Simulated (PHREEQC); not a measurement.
**Alkaline etch or developer**

Consider water at 20 °C with 0.015 mol/kgw TMAH, 0.00078 mol/kgw H4SiO4, 0.022 mol/kgw K2CO3 and 0.01 mol/kgw H3PO4. Closed to the air; pH follows from the charge balance.

Computed with PHREEQC (ion-association model, wateq4f.dat).

Q: Give the saturation index SI = log(IAP/K) of Chalcedony (SiO2), Quartz (SiO2), SiO2(a) (SiO2), before anything precipitates. Which could form?

A: Chalcedony -0.26; Quartz +0.19; SiO2(a) -1.11. Supersaturated: Quartz. (pH 10.48.)

(CH3)4N+ isn't in the database: it is added as a free cation with an ion size of 4 Å. H3PO4, which wateq4f.dat lacks, is added to it with the constant of phreeqc.dat.

A positive SI says that a solid can form, not how fast.
